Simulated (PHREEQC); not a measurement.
Make-up at 20 °C: 0.22 mol/kgw NaHSO4, 0.24 mol/kgw Na2CO3 and 0.021 mol/kgw KCl. Closed to the air; pH follows from the charge balance.

Equilibrium calculation in PHREEQC: ion-association model, phreeqc.dat.

Each row changes one thing in this solution. Precipitation was switched off in this run.

```
case                                           pH  ionic strength (mol/kgw)  Na+ (mol/kgw)  HCO3- (mol/kgw)  NaHCO3 (mol/kgw)  K+ (mol/kgw)
------------------------------------------  -----  ------------------------  -------------  ---------------  ----------------  ------------
as made                                      8.47                     0.752          0.585            0.192            0.0265        0.0183
diluted 10-fold with water                   8.92                    0.0894         0.0665           0.0214          0.000509       0.00200
0.1 mol/kgw Na3PO4 added                     9.42                      1.06          0.795            0.103            0.0179        0.0184
KCl from 0.021 to 0.0231 mol/kgw             8.47                     0.754          0.585            0.192            0.0265        0.0201
KCl from 0.021 to 0.105 mol/kgw              8.47                     0.826          0.590            0.192            0.0262        0.0924
NaHSO4 left out                             11.48                     0.483          0.352          0.00292          0.000267        0.0210
KCl replaced by KHSO4 at the same molality   7.74                     0.761          0.586            0.203            0.0280        0.0181
0.017 mol/kgw H2SO4 added                    7.25                     0.761          0.590            0.196            0.0272        0.0181
0.012 mol/kgw NaCl added                     8.47                     0.762          0.596            0.191            0.0268        0.0183
```

The ionic strength passes 0.7 mol/kgw, the rough limit of the ion-association models, in as made; 0.1 mol/kgw Na3PO4 added; KCl from 0.021 to 0.0231 mol/kgw; KCl from 0.021 to 0.105 mol/kgw; KCl replaced by KHSO4 at the same molality; 0.017 mol/kgw H2SO4 added; 0.012 mol/kgw NaCl added.
